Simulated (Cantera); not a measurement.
A closed system holds: 1 mol c-C4F8, 0.72 mol H2, held at 2227 °C and 1.00 bar.

Cantera equilibrium calculation (NASA polynomials, part measured and part estimated; ideal gas, pure solids and liquids). Candidate condensed phases: C, C6H6, C7H8, C8H18; 95 gas species. The feed counts by its element totals alone. The tables' values for C2F4 are old estimates; treat these amounts as uncertain. Gases not in the tables: C2F6 and larger saturated fluorocarbons. Rates play no part.

Base state: HF 0.409, CF4 0.353, CF2 0.177, F 0.0395, CF3 0.0196, CF 0.00129, C2F4 5.85e-5, CHF3 4.47e-5 (mole fractions); condensed: C(graphite).

Question: What changes in the equilibrium state with this change: temperature from 2227 °C to 2702 °C?

Answer: 
| species | before | after |
|---|---|---|
| CF2 | 0.177 | 0.407 |
| HF | 0.409 | 0.275 |
| F | 0.0395 | 0.244 |
| CF4 | 0.353 | 0.0297 |
| CF | 0.00129 | 0.0268 |
| CF3 | 0.0196 | 0.0168 |
| C2 | 4.58e-8 | 2.41e-5 |
| C3 | 4.97e-7 | 0.000238 |
| C | 1.66e-7 | 3.99e-5 |
| C2HF | 7.22e-7 | 1.02e-5 |
| C2F2 | 1.82e-5 | 0.000213 |
| C(graphite), mol | 2.06 | 1.48 |

Question: What changes in the equilibrium state with this change: H2 from 0.72 to 0.25 mol?

Answer: 
```
species            before    after
----------------  -------  -------
CF4                 0.353    0.531
CF2                 0.177    0.218
HF                  0.409    0.179
CF3                0.0196   0.0267
F                  0.0395   0.0438
H                 1.37e-5  5.40e-6
CHF3              4.47e-5  2.40e-5
C2F4              5.85e-5  8.81e-5
C2F2              1.82e-5  2.23e-5
C(graphite), mol     2.06     1.83
```

Question: What changes in the equilibrium state with this change: H2 from 0.72 to 0.06 mol?

Answer: 
```
species            before     after
----------------  -------  --------
CF4                 0.353     0.636
CF2                 0.177     0.238
HF                  0.409    0.0481
CF3                0.0196    0.0305
F                  0.0395    0.0458
H                 1.37e-5   1.39e-6
CHF3              4.47e-5   7.05e-6
C2F4              5.85e-5  0.000105
C2F2              1.82e-5   2.44e-5
CF                0.00129   0.00149
C(graphite), mol     2.06      1.74
```
